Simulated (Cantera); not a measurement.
Source: NASA polynomial tables (part measured, part estimated), evaluated in Cantera. Values are per mole of reaction as written; species without (g) are pure solids or liquids, kept so even where they would boil at 1 bar.

Problem. Between 300 and 1323 K, where is each reaction favourable under standard conditions?
- 2 Al + Cl₂(g) = 2 AlCl(g)
- Pb + Cl₂(g) = PbCl₂
- Fe + Cl₂(g) = FeCl₂(g)

Solution. 
- 2 Al + Cl₂(g) = 2 AlCl(g): ΔG° is -156 kJ at 300 K and -310 kJ at 1323 K; it stays negative (K > 1). ΔH° is -147 kJ and ΔS° 123 J/K at 1323 K.
- Pb + Cl₂(g) = PbCl₂: ΔG° is -314 kJ at 300 K and -190 kJ at 1323 K; it stays negative (K > 1). ΔH° is -309 kJ and ΔS° -90 J/K at 1323 K.
- Fe + Cl₂(g) = FeCl₂(g): ΔG° is -156 kJ at 300 K and -198 kJ at 1323 K; it stays negative (K > 1). ΔH° is -155 kJ and ΔS° 33 J/K at 1323 K.
